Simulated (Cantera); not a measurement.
Thermodynamics of silicon carbide growth, feed CH3SiCl3 + C2H4 + H2

A closed system holds: 1 mol CH3SiCl3, 0.016 mol C2H4, 1300 mol H2.

These are equilibrium values from Cantera (NASA tables, ideal gas, pure condensed phases), not measurements of a reactor. Candidate condensed phases: C, C6H6, C7H8, C8H18, Si, SiC; 109 gas species. The feed counts by its element totals alone. The tables' values for SiCl3 are old estimates. Rates play no part.

Stable condensed phases:

```
T in °C \ P in Pa
            100    320   1000   3200  10000  32000 100000
   2202       A      A      A      A      A      A      A
   2102       A      A      A      A      A      A      A
   2002       A      A      A      A      A      A      B
   1902       A      A      A      A      A      B      B
   1802       A      A      A      B      B      B      B
   1702       A      B      B      B      B      B      B
   1602       B      B      B      B      B      B      B
   1502       B      B      B      B      B      B      B
   1402       B      B      B      B      B      B      B
   1302       B      B      B      B      B      B      B
   1202       C      C      B      B      B      B      B
   1102       C      C      B      B      B      B      B
```

A: gas only; B: SiC; C: C + SiC.
